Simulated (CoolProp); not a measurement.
The fluid at 293.15 K and 0.553 MPa is compressed adiabatically to 3.46 MPa with isentropic efficiency 0.7. The same conditions are run with several fluids, on thermodynamics alone (safety and materials aside).

Computed with CoolProp (reference Helmholtz-energy equation of state of each fluid (R143a: Lemmon and Jacobsen 2000; nitrous oxide: Lemmon 2006; C2F6 (R116): Lemmon 2006; hydrogen sulfide: Lemmon 2006; R1123: Akasaka 2020)).

```tsv
fluid	work (kJ/kg)	final temperature (K)	final phase	final density (kg/m³)
R143a	69.0	387.4	gas	122
nitrous oxide	(withheld)	479.4	gas	39.6
C2F6 (R116)	(withheld)	(withheld)	supercritical	195
hydrogen sulfide	223	516.2	gas	28.7
R1123	(withheld)	395.8	gas	102
```

**Question.** Fill in the missing entries.

**Answer.** 
- nitrous oxide, work (kJ/kg): 170
- C2F6 (R116), work (kJ/kg): 43.8
- C2F6 (R116), final temperature (K): 362.8
- R1123, work (kJ/kg): 77.4
